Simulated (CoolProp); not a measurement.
The fluid at 259.15 K and 2.75 MPa flows at 0.24 m/s in a round tube of 6 mm bore and 45 µm roughness, fully developed (64/Re and Nu = 3.66 if laminar; Colebrook and Gnielinski if turbulent). The same conditions are run with several fluids, on thermodynamics alone (safety and materials aside).

Values from CoolProp's reference Helmholtz-energy equation of state of each fluid (CHF3 (R23): Penoncello 2003; R404A: Lemmon 2003; C2F6 (R116): Lemmon 2006; ethylbenzene: Zhou 2012). Blends and air are pseudo-pure fits.

Question: Rank CHF3 (R23), R404A, C2F6 (R116), ethylbenzene by Reynolds number, highest first.

Answer: CHF3 (R23) (13800), C2F6 (R116) (12100), R404A (7850), ethylbenzene (1240)

| fluid | Darcy friction factor | pressure drop (Pa/m) | heat-transfer coefficient (W/(m² K)) | mass flow (kg/h) |
|---|---|---|---|---|
| CHF3 (R23) | 0.0390 | 214 | 1240 | 27.9 |
| R404A | 0.0418 | 243 | 789 | 29.6 |
| C2F6 (R116) | 0.0396 | 244 | 771 | 31.3 |
| ethylbenzene | 0.0515 | 222 | 84.3 | 21.9 |

Transport values come from each fluid's own correlations; those of C2F6 (R116), ethylbenzene are estimates that may be off by 10 % or more.
